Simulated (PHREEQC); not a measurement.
Synthetic water in mg/L, 20 °C, pH 3.5, pe 11.9: Na 129; K 2.95; Ca 1010; Mg 19.2; Cl 154; S(6) as SO4 2470; Fe(3) 11; N(5) as NO3 7.31; Ba 1.08.

Valence states are taken as typed.

Model: ion-association model, wateq4f.dat, run in PHREEQC.

| quantity | before | after |
|---|---|---|
| ionic strength (mol/kgw) | 0.0715 | 0.0693 |
| Mg+2 (mol/kgw) | 0.000494 | 0.000432 |
| MgSO4 (mol/kgw) | 0.000299 | 0.000360 |
| HSO4- (mol/kgw) | 0.000232 | 0.000309 |
| FeSO4+ (mol/kgw) | 0.000107 | 7.51e-5 |
| FeOH+2 (mol/kgw) | 4.70e-5 | 6.02e-5 |
| SI of Gypsum (CaSO4:2H2O) | +0.26 | +0.23 |

Task: Which change was made?
A. temperature from 20 to 35 °C at the same typed pH
B. Mg from 19.2 to 9.6 mg/L
C. N(5) from 7.31 to 3.65 mg/L

Result: A, temperature from 20 to 35 °C at the same typed pH

Precipitation was switched off in this run. Some of these states are supersaturated (in Barite, Jarosite-K, for instance).
